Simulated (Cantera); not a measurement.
A Cantera script and what it prints.

```python
import numpy as np
import cantera as ct

gas_names = """
    NO OH NH3 NbO2
""".split()
cond_names = """
    NbO(s) NbO(L)
""".split()


def load(file, names, dense=False):
    # The tables refer to 1 bar. Condensed volumes are neglected.
    table = {s.name: s for s in ct.Species.list_from_file(file)}
    out = []
    for n in names:
        d = dict(table[n].input_data)
        d["thermo"] = dict(d["thermo"], **{"reference-pressure": 1e5})
        if dense:
            d["equation-of-state"] = {"model": "constant-volume", "density": "1e6 g/cm^3"}
        out.append(ct.Species.from_dict(d))
    return out


species = {s.name: s for s in load("nasa_gas.yaml", gas_names) + load("nasa_condensed.yaml", cond_names)}
# Each term lists the table entries of one substance; the one whose range holds T is used.
reactions = {
    'NO(g) + 4 NbO + 3 OH(g) = NH3(g) + 4 NbO2(g)':
        [(-1, ['NO']), (-4, ['NbO(s)', 'NbO(L)']), (-3, ['OH']), (1, ['NH3']), (4, ['NbO2'])],
}


def pick(names, T):
    return next(species[n] for n in names if species[n].thermo.min_temp <= T <= species[n].thermo.max_temp)


results = []
for label, terms in reactions.items():
    print(label)
    print("     T/K   dH/kJ  dS/(J/K)   dG/kJ   log10 K")
    for T in [850, 950, 1050, 1150, 1250, 1350, 1450, 1550, 1650]:
        used = [(nu, pick(names, T)) for nu, names in terms]
        dH = sum(nu * s.thermo.h(T) for nu, s in used) / 1e6
        dS = sum(nu * s.thermo.s(T) for nu, s in used) / 1e3
        dG = dH - T * dS / 1e3
        logK = -dG * 1e6 / (ct.gas_constant * T * np.log(10))
        results.append((label, T, dH, dS, dG, logK, [s.name for _, s in used]))
        print(f"{T:8g} {dH:8.1f} {dS:8.1f} {dG:8.1f} {logK:8.2f}")
```

Output:

```
NO(g) + 4 NbO + 3 OH(g) = NH3(g) + 4 NbO2(g)
     T/K   dH/kJ  dS/(J/K)   dG/kJ   log10 K
     850    591.4    275.4    357.3   -21.96
     950    586.2    269.7    330.0   -18.15
    1050    580.9    264.4    303.3   -15.09
    1150    575.4    259.4    277.2   -12.59
    1250    569.7    254.6    251.5   -10.51
    1350    563.7    250.0    226.2    -8.75
    1450    557.4    245.5    201.5    -7.26
    1550    550.9    241.1    177.1    -5.97
    1650    544.1    236.9    153.2    -4.85
```

Cantera with NASA thermochemical tables; ideal gases at 1 bar, condensed phases pure. NbO: taken at fixed stoichiometry. Condensed species are held in their standard states even where they would react or evaporate.
